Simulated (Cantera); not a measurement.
# Premixed flame

A freely propagating, adiabatic, planar premixed flame of C2H4 : O2 : N2 = 1 : 2.14 : 8.06 (molar parts), unburnt at 525 K and 1.00 atm; multicomponent transport, grid criteria slope 0.08 and curve 0.16, no radiation.

Detailed kinetics in Cantera: GRI-Mech 3.0 (53 species, 325 reactions). GRI-Mech 3.0 was tuned for natural gas; its chemistry of ethylene as a main component is partial and can be far from experiment. Burning velocities carry a grid error of a few per cent, more on coarse grids.

| z (mm) | T (K) | u (m/s) | x C2H4 | x O2 | x C2H | x CO | x CH4 | x NO |
|---|---|---|---|---|---|---|---|---|
| -0.682 | 525 | 2.03 | 0.0892 | 0.191 | <1e-8 | 5.06e-7 | 4.95e-8 | <1e-8 |
| -0.455 | 525 | 2.03 | 0.0891 | 0.191 | <1e-8 | 8.94e-6 | 7.77e-7 | <1e-8 |
| -0.341 | 527 | 2.04 | 0.0889 | 0.190 | <1e-8 | 6.89e-5 | 5.36e-6 | <1e-8 |
| -0.227 | 540 | 2.11 | 0.0882 | 0.188 | <1e-8 | 0.000648 | 4.45e-5 | 1.61e-8 |
| -0.114 | 780 | 3.11 | 0.0782 | 0.167 | <1e-8 | 0.0134 | 0.000744 | 5.96e-7 |
| -0.0568 | 1193 | 4.87 | 0.0542 | 0.127 | 7.68e-8 | 0.0428 | 0.00188 | 2.73e-6 |
| 0 | 1624 | 6.80 | 0.0227 | 0.0798 | 4.13e-6 | 0.0830 | 0.00198 | 8.16e-6 |
| 0.0568 | 1927 | 8.20 | 0.00470 | 0.0437 | 2.09e-5 | 0.112 | 0.00103 | 1.97e-5 |
| 0.114 | 2093 | 8.95 | 0.000487 | 0.0225 | 2.10e-5 | 0.124 | 0.000328 | 3.71e-5 |
| 0.227 | 2184 | 9.31 | 1.51e-6 | 0.00708 | 1.81e-6 | 0.119 | 1.57e-5 | 6.97e-5 |
| 0.455 | 2212 | 9.38 | <1e-8 | 0.00292 | <1e-8 | 0.109 | 2.59e-8 | 9.38e-5 |
| 0.909 | 2236 | 9.46 | <1e-8 | 0.00221 | <1e-8 | 0.106 | <1e-8 | 0.000104 |
| 1.82 | 2269 | 9.58 | <1e-8 | 0.00169 | <1e-8 | 0.106 | <1e-8 | 0.000113 |
x: mole fraction of selected species; z is measured from the peak of heat release.

* **laminar burning velocity**: 203 cm/s
* **thermal thickness**: 0.227 mm
* **peak x(C2H)**: 2.46e-5
* **peak x(CO)**: 0.124
* **peak x(CH4)**: 0.00213
* **grid points**: 146
